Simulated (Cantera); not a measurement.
Cantera with NASA thermochemical tables; ideal gases at 1 bar, condensed phases pure. Values are per mole of reaction as written; species without (g) are pure solids or liquids, kept so even where they would boil at 1 bar. NbO: taken at fixed stoichiometry.

NbO + N2O(g) ⇌ NbO2 + 2 N(g), with ΔH° = 488.5 kJ and ΔS° = 95.2 J/K at 300 K.

Task: How far is the shortcut ΔG° ≈ ΔH°(300 K) − T·ΔS°(300 K) from the full temperature-dependent value at 375, 425, 475, 525, 575, 625, 675, 725, 775, 825 K?

Result: 
```json
[
 {"T (K)": "375", "shortcut (kJ)": "452.8", "full (kJ)": "452.6", "difference (kJ)": "0.2", "difference in log10 K": "-0.02"},
 {"T (K)": "425", "shortcut (kJ)": "448.0", "full (kJ)": "447.6", "difference (kJ)": "0.4", "difference in log10 K": "-0.05"},
 {"T (K)": "475", "shortcut (kJ)": "443.3", "full (kJ)": "442.5", "difference (kJ)": "0.8", "difference in log10 K": "-0.09"},
 {"T (K)": "525", "shortcut (kJ)": "438.5", "full (kJ)": "437.2", "difference (kJ)": "1.3", "difference in log10 K": "-0.13"},
 {"T (K)": "575", "shortcut (kJ)": "433.8", "full (kJ)": "431.9", "difference (kJ)": "1.9", "difference in log10 K": "-0.17"},
 {"T (K)": "625", "shortcut (kJ)": "429.0", "full (kJ)": "426.5", "difference (kJ)": "2.5", "difference in log10 K": "-0.21"},
 {"T (K)": "675", "shortcut (kJ)": "424.3", "full (kJ)": "421.0", "difference (kJ)": "3.2", "difference in log10 K": "-0.25"},
 {"T (K)": "725", "shortcut (kJ)": "419.5", "full (kJ)": "415.5", "difference (kJ)": "4.0", "difference in log10 K": "-0.29"},
 {"T (K)": "775", "shortcut (kJ)": "414.7", "full (kJ)": "409.9", "difference (kJ)": "4.9", "difference in log10 K": "-0.33"},
 {"T (K)": "825", "shortcut (kJ)": "410.0", "full (kJ)": "404.2", "difference (kJ)": "5.8", "difference in log10 K": "-0.36"}
]
```
The shortcut ignores the heat-capacity change of the reaction.
